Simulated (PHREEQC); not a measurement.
PHREEQC input (ion-association model, phreeqc.dat):

```
SOLUTION 1
  temp 25
  pressure 100
  units mol/kgw
  pH 7 charge
  S(6) 0.3332
  Zn 0.00414
  Cl 0.0021
  Na 0.00022
END
```

Output (species under 1e-10 mol/kgw left out):

```
Initial solution 1.

-----------------------------Solution composition------------------------------

	Elements           Molality       Moles

	Cl                2.100e-03   2.100e-03
	Na                2.200e-04   2.200e-04
	S(6)              3.332e-01   3.332e-01
	Zn                4.140e-03   4.140e-03

----------------------------Description of solution----------------------------

                                       pH  =   0.548      Charge balance
                                       pe  =   4.000
    Specific Conductance (µS/cm,  25°C)  = 108070
                        Density (g/cm³)  =   1.02175
                               Volume (L)  =   1.01104
                        Activity of water  =   0.988
                 Ionic strength (mol/kgw)  =   4.144e-01
                       Mass of water (kg)  =   1.000e+00
                 Total alkalinity (eq/kg)  =  -6.600e-01
                       Temperature (°C)  =  25.00
                           Pressure (atm)  = 100.00
                  Electrical balance (eq)  =   6.444e-13
 Percent error, 100*(Cat-|An|)/(Cat+|An|)  =   0.00
                               Iterations  =  10
                                  Total H  = 1.116724e+02
                                  Total O  = 5.683902e+01

----------------------------Distribution of species----------------------------

                                               Log       Log       Log    mole V
   Species          Molality    Activity  Molality  Activity     Gamma  cm³/mol

   H+              3.670e-01   2.832e-01    -0.435    -0.548    -0.113      0.00
   H2O             5.551e+01   9.880e-01     1.744    -0.005     0.000     17.99
Cl            2.100e-03
   Cl-             2.096e-03   1.392e-03    -2.679    -2.856    -0.178     18.68
   ZnCl+           3.746e-06   2.492e-06    -5.426    -5.603    -0.177    -14.61
   ZnCl2           2.222e-09   2.444e-09    -8.653    -8.612     0.041    102.01
Na            2.200e-04
   Na+             2.108e-04   1.522e-04    -3.676    -3.818    -0.141     -0.39
   NaSO4-          9.200e-06   6.475e-06    -5.036    -5.189    -0.153     18.80
S(6)          3.332e-01
   HSO4-           2.930e-01   2.143e-01    -0.533    -0.669    -0.136     40.59
   SO4-2           3.852e-02   8.587e-03    -1.414    -2.066    -0.652     16.32
   ZnSO4           1.041e-03   1.145e-03    -2.983    -2.941     0.041     21.71
   Zn(SO4)2-2      3.357e-04   9.621e-05    -3.474    -4.017    -0.543     -7.81
   NaSO4-          9.200e-06   6.475e-06    -5.036    -5.189    -0.153     18.80
Zn            4.140e-03
   Zn+2            2.760e-03   6.391e-04    -2.559    -3.194    -0.635    -23.38
   ZnSO4           1.041e-03   1.145e-03    -2.983    -2.941     0.041     21.71
   Zn(SO4)2-2      3.357e-04   9.621e-05    -3.474    -4.017    -0.543     -7.81
   ZnCl+           3.746e-06   2.492e-06    -5.426    -5.603    -0.177    -14.61
   ZnCl2           2.222e-09   2.444e-09    -8.653    -8.612     0.041    102.01

------------------------------Saturation indices-------------------------------

  Phase               SI** log IAP   log K(298 K, 100 atm)

  H2(g)            -9.14    -12.30   -3.15  H2
  H2O(g)           -1.48     -0.01    1.47  H2O
  Halite           -8.26     -6.67    1.59  NaCl
  O2(g)           -64.94    -67.89   -2.95  O2
  Zn(OH)2(e)      -13.59     -2.11   11.48  Zn(OH)2

**For a gas, SI = log10(fugacity). Fugacity = pressure * phi / 1 atm.
  For ideal gases, phi = 1.
```

This is a speciation only: nothing precipitates in the calculation. Under pressure, the constants of complexes without a molar volume in the database are unreliable. Rows of some solids may be left out of the saturation table. The pe isn't typed and stays at its default of 4, so the indices of metals, sulfur and redox gases mean little. Solids without a molar volume get a wrong pressure term in the table.
